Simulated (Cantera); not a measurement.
# HMDSO + O3 + H2 (silicon oxide and oxynitride deposition)

A closed system holds: 1 mol HMDSO, 0.8 mol O3, 0.44 mol H2.

These are equilibrium values from Cantera (NASA tables, ideal gas, pure condensed phases), not measurements of a reactor. Candidate condensed phases: C, C6H6, C7H8, C8H18, H2O, Si, SiC, SiO2; 123 gas species. The feed counts by its element totals alone. Mutual solubility and eutectic melting of coexisting phases are not modelled. The tables hold silica as quartz up to 1696 K and as liquid above; real silica turns to tridymite and cristobalite and melts near 1996 K. Kinetics and transport are ignored.

Stable condensed phases:

```
T in K \ P in Pa
              5     15     45    140    410   1200   3700  11000  33000 100000
   1825       A      A      A      A      A      A      A      A      A      A
   1725       A      A      A      A      A      A      A      A      A      A
   1625       A      A      A      A      A      A      A      A      A      B
   1525       A      A      A      A      A      A      A      A      B      B
   1425       A      A      A      A      A      A      B      B      B      B
   1325       A      A      A      A      B      B      B      B      B      B
   1225       A      A      B      B      B      B      B      B      B      B
   1125       B      B      B      B      B      B      B      B      B      B
   1025       B      B      B      B      B      B      B      B      B      B
    925       B      B      B      B      B      B      B      B      B      B
    825       B      B      B      B      B      B      B      B      B      B
```

A: C + SiC; B: C + SiC + SiO2.
